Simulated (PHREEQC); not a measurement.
0.027 g of hydrous ferric oxide (600 m²/g; 0.2 weak and 0.005 strong sites per Fe, Dzombak-Morel constants, diffuse double layer) in 1 kg of water with 0.05 mol/kgw of an inert sodium salt and 0.0064 mmol/kgw NaAsO2, 0.00019 mmol/kgw Na2HAsO4 and 0.04 mmol/kgw ZnCl2, at 25 °C; the pH is set by adding NaOH or the inert anion's acid. No oxygen is let in. The system is closed to CO2. Nothing may precipitate in this run.

Base run: PHREEQC, ion-association model, wateq4f.dat. Each further column changes one thing. The table gives As sorbed (%).

```
pH   base  no electrostatic term (-no_edl)  background salt from 0.05 to 0.005 mol/kgw  oxide from 0.027 to 0.14 g/kgw  2e-05 mol/kgw NaF added
---  ----  -------------------------------  ------------------------------------------  ------------------------------  -----------------------
4    72.9                              0.5                                        86.6                            94.1                     67.8
5    86.9                              7.1                                        90.4                            97.5                     85.5
6.5  91.1                             65.3                                        91.3                            98.3                     91.0
7.5  88.3                             80.8                                        87.4                            98.2                     88.3
8.5  68.4                             74.2                                        66.3                            97.6                     68.4
9.5  33.5                             33.2                                        35.3                            92.7                     33.5
11    0.6                              1.9                                         1.1                            24.7                      0.6
12    0.0                              7.4                                         0.0                             0.0                      0.0
```

In at least one series the solution becomes supersaturated in solids that the run did not let form, among them Zincite(c). The database has no arsenate complexes of Zn.
